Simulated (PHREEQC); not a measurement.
**Brackish or sea water (model solution)**

A made-up water analysis in mg/kgw, 20 °C, pH 7.2: Na 5710; K 156; Ca 588; Mg 446; Cl 8680; S(6) as SO4 1750; Alkalinity as HCO3 53.2; Br 299; Ba 2.75; B 2.66.

Cl is adjusted to close the charge balance.
Valence states are taken as typed.

Equilibrium calculation in PHREEQC: Pitzer model, pitzer.dat.

| Property | Result |
|---|---|
| ionic strength | 0.370 mol/kgw |
| activity of water | 0.991 |
| specific conductance | 25700 µS/cm |
| density | 1.012 g/cm³ |
| osmotic coefficient | 0.895 |

```
species    molality  activity   log γ
---------  --------  --------  ------
Cl-           0.277     0.186  -0.173
Na+           0.248     0.179  -0.141
Mg+2         0.0184   0.00494  -0.570
SO4-2        0.0182   0.00250  -0.862
Ca+2         0.0147   0.00365  -0.604
K+          0.00399   0.00275  -0.162
Br-         0.00374   0.00256  -0.165
HCO3-      0.000858  0.000617  -0.143
B(OH)3     0.000241  0.000242   0.001
CO2         8.75e-5   9.25e-5   0.024
Ba+2        2.00e-5   4.41e-6  -0.657
B(OH)4-     4.01e-6   2.19e-6  -0.263
CO3-2       2.76e-6   4.02e-7  -0.837
MgCO3       1.57e-6   1.57e-6   0.000
CaB(OH)4+   5.28e-7   3.56e-7  -0.170
MgB(OH)4+   3.92e-7   2.71e-7  -0.161
```

Precipitation was switched off in this run. Saturation is exceeded, for instance for Barite; the values hold only as long as no solid forms.
